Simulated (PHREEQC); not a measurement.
Synthetic water in mmol/kgw, 25 °C, pH 6.06: Na 65.8; K 12; Ca 2.06; Mg 12.1; Cl 104; S(6) 2.74; Alkalinity (meq/kgw) 0.00584; B 0.0378; Si 0.205; Li 0.0299.

Valence states are taken as typed.

All values are PHREEQC results (Pitzer model, pitzer.dat), not measurements.

Task: Give the saturation index SI = log(IAP/K) of Halite (NaCl), Arcanite (K2SO4), SiO2(a) (SiO2), Hexahydrite (MgSO4:6H2O), before anything precipitates. Which could form?

Result: Halite -3.98; Arcanite -5.36; SiO2(a) -1.02; Hexahydrite -3.97. All of them are undersaturated. (pH 6.06.)
